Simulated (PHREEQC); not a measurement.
Model water analysis in mmol/kgw, 25 °C, pH 6.92, pe 8.3:

```json
[
 {"constituent": "Na", "mmol/kgw": "2.51"},
 {"constituent": "K", "mmol/kgw": "1.09"},
 {"constituent": "Ca", "mmol/kgw": "0.645"},
 {"constituent": "Mg", "mmol/kgw": "1.04"},
 {"constituent": "Cl", "mmol/kgw": "3.37"},
 {"constituent": "S(6)", "mmol/kgw": "0.522"},
 {"constituent": "Alkalinity (meq/kgw)", "mmol/kgw": "2.42"},
 {"constituent": "Ba", "mmol/kgw": "0.0186"},
 {"constituent": "Si", "mmol/kgw": "0.049"}
]
```

Valence states are taken as typed.

All values are PHREEQC results (ion-association model, phreeqc.dat), not measurements.

Question: The ionic strength comes out as 0.00878 mol/kgw. What activity coefficients do NaSO4-, Cl-, Na+, SO4-2, Ba+2 get?

Answer: NaSO4- 0.91, Cl- 0.91, Na+ 0.91, SO4-2 0.68, Ba+2 0.68.

This is a speciation only: nothing precipitates in the calculation. Saturation is exceeded, for instance for Barite; the values hold only as long as no solid forms.
